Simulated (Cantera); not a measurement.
# Thermal oxidation and active oxidation of silicon: Si + CO2 + N2 + N2O

Input: 1 mol Si, a varied amount of CO2, 170 mol N2, 0.15 mol N2O, equilibrated at 4.90 Pa.

Equilibrium computed with Cantera from the NASA thermochemical tables; the gas is ideal and each condensed phase is pure. Candidate condensed phases: C, Si, SiC, SiO2, Si2N2O, Si3N4; 34 gas species. Mutual solubility and eutectic melting of coexisting phases are not modelled. The tables hold silica as quartz up to 1696 K and as liquid above; real silica turns to tridymite and cristobalite and melts near 1996 K. Kinetics and transport are ignored.

Stable condensed phases:

```
T in K \ n(CO2) in mol
         0.21 0.76  1.3  1.9  2.4    3  3.5  4.1  4.6
   1973     A    A    A    A    A    A    A    A    A
   1923     A    A    A    A    A    A    A    A    A
   1873     A    A    A    A    A    A    A    A    A
   1823     A    A    A    A    A    A    A    A    A
   1773     A    A    A    A    A    B    B    B    B
   1723     A    A    B    B    B    B    B    B    B
   1673     C    A    B    B    B    B    B    B    B
   1623     C    A    B    B    B    B    B    B    B
   1573     D    C    B    B    B    B    B    B    B
   1523     D    C    B    B    B    B    B    B    B
```

A: gas only; B: SiO2; C: SiC; D: Si + SiC.
